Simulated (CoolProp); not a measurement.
A single-stage vapour-compression cycle with the fluid: evaporating at 266.15 K (dew point), condensing at 298.15 K (bubble point), superheat 5 K, subcooling 2 K, compressor efficiency 0.75, no pressure losses. The same conditions are run with several fluids, on thermodynamics alone (safety and materials aside).

Values from CoolProp's reference Helmholtz-energy equation of state of each fluid (R125: Lemmon 2005; R143a: Lemmon and Jacobsen 2000; sulfur dioxide: Gao 2016; R1234ze(E): Thol 2016; n-butane: Bücker 2006; trans-2-butene: Lemmon 2005).

```tsv
fluid	cooling COP	pressure ratio	discharge temperature (K)	refrigerating effect (kJ/kg)	volumetric capacity (kJ/m³)
R125	5.02	2.58	309.0	104	3380
R143a	5.19	2.55	314.1	154	3250
sulfur dioxide	5.52	3.39	372.3	?	1180
R1234ze(E)	5.45	3.00	309.4	?	1360
n-butane	?	3.10	?	329	?
trans-2-butene	5.66	3.15	314.9	352	672
```

Q: Fill in the missing entries.

A: 
- sulfur dioxide, refrigerating effect (kJ/kg): 349
- R1234ze(E), refrigerating effect (kJ/kg): 153
- n-butane, cooling COP: 5.61
- n-butane, discharge temperature (K): 309.8
- n-butane, volumetric capacity (kJ/m³): 688
